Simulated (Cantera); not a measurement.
An adiabatic, constant-volume homogeneous reactor starts with C₂H₄ : O₂ : N₂ = 1 : 2.14 : 8.06 (molar parts), equivalence ratio 1.4, at 1300 K and 750 Torr. Integrator tolerance rtol = 1e-08.

Detailed kinetics in Cantera: GRI-Mech 3.0 (53 species, 325 reactions). GRI-Mech 3.0 was tuned for natural gas; its chemistry of ethylene as a main component is partial and can be far from experiment. Above 3000 K some thermodynamic fits are extrapolated.

**Question.** What does this change do: pressure from 750 Torr to 14300 Torr?

**Answer.** 
```json
[
 {"quantity": "time of steepest temperature rise", "before": "0.103 ms", "after": "0.111 ms"},
 {"quantity": "temperature at 3.00 s", "before": "3017 K", "after": "3279 K"},
 {"quantity": "equilibrium temperature", "before": "3017 K", "after": "3279 K"},
 {"quantity": "x(C₂H₄) at 3.00 s", "before": "<1e-12 (gas-phase equilibrium <1e-12)", "after": "<1e-12 (gas-phase equilibrium <1e-12)"},
 {"quantity": "x(O₂) at 3.00 s", "before": "0.00554 (gas-phase equilibrium 0.00554)", "after": "0.00214 (gas-phase equilibrium 0.00214)"},
 {"quantity": "x(CO) at 3.00 s", "before": "0.120 (gas-phase equilibrium 0.120)", "after": "0.117 (gas-phase equilibrium 0.117)"},
 {"quantity": "x(H₂O₂) at 3.00 s", "before": "2.14e-7 (gas-phase equilibrium 2.14e-7)", "after": "9.88e-7 (gas-phase equilibrium 9.88e-7)"},
 {"quantity": "x(CH₂O) at 3.00 s", "before": "5.05e-9 (gas-phase equilibrium 5.05e-9)", "after": "9.24e-8 (gas-phase equilibrium 9.24e-8)"}
]
```
The pressure lies above the range GRI-Mech 3.0 was tuned for (to about 10 atm).
